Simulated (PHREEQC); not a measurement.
Part of a PHREEQC output (ion-association model, phreeqc.dat) (species under 1e-09 mol/kgw left out):

```
Initial solution 1.

-----------------------------Solution composition------------------------------

	Elements           Molality       Moles

	Na                4.645e-02   4.645e-02
	P                 2.700e-02   2.700e-02
	S(6)              1.900e-02   1.900e-02

----------------------------Description of solution----------------------------

                                       pH  =   2.311      Charge balance
                                       pe  =   4.000
    Specific Conductance (µS/cm,  20°C)  = 5345
                        Density (g/cm³)  =   1.00239
                               Volume (L)  =   1.00313
                        Activity of water  =   0.998
                 Ionic strength (mol/kgw)  =   6.528e-02
                       Mass of water (kg)  =   1.000e+00
                 Total alkalinity (eq/kg)  =  -1.855e-02
                       Temperature (°C)  =  20.00
                  Electrical balance (eq)  =  -1.472e-12
 Percent error, 100*(Cat-|An|)/(Cat+|An|)  =  -0.00
                               Iterations  =  10
                                  Total H  = 1.110850e+02
                                  Total O  = 5.569022e+01

----------------------------Distribution of species----------------------------

                                               Log       Log       Log    mole V
   Species          Molality    Activity  Molality  Activity     Gamma  cm³/mol

   H+              5.784e-03   4.882e-03    -2.238    -2.311    -0.074      0.00
   H2O             5.551e+01   9.984e-01     1.744    -0.001     0.000     18.05
Na            4.645e-02
   Na+             4.510e-02   3.658e-02    -1.346    -1.437    -0.091     -1.45
   NaSO4-          1.347e-03   1.097e-03    -2.871    -2.960    -0.089     15.84
   NaHPO4-         1.543e-08   1.257e-08    -7.812    -7.901    -0.089     38.01
P             2.700e-02
   H2PO4-          1.750e-02   1.426e-02    -1.757    -1.846    -0.089     33.59
   H3PO4           9.500e-03   9.644e-03    -2.022    -2.016     0.007     47.12
   HPO4-2          4.078e-07   1.762e-07    -6.390    -6.754    -0.364      7.66
   NaHPO4-         1.543e-08   1.257e-08    -7.812    -7.901    -0.089     38.01
S(6)          1.900e-02
   SO4-2           1.439e-02   6.181e-03    -1.842    -2.209    -0.367     14.60
   HSO4-           3.266e-03   2.636e-03    -2.486    -2.579    -0.093     40.10
   NaSO4-          1.347e-03   1.097e-03    -2.871    -2.960    -0.089     15.84

------------------------------Saturation indices-------------------------------

  Phase               SI** log IAP   log K(293 K,   1 atm)

  H2(g)           -12.66    -15.75   -3.09  H2
  H2O(g)           -1.63     -0.00    1.63  H2O
  O2(g)           -59.67    -62.52   -2.85  O2

**For a gas, SI = log10(fugacity). Fugacity = pressure * phi / 1 atm.
  For ideal gases, phi = 1.
```

Task: What share of the S does its main species hold, and what mean charge does dissolved S carry?

Result: SO4-2 holds 76 % of the S; over all its species the charge per S is -1.76.

This is a speciation only: nothing precipitates in the calculation. Rows of some solids may be left out of the saturation table. The pe isn't typed and stays at its default of 4, so the indices of metals, sulfur and redox gases mean little.
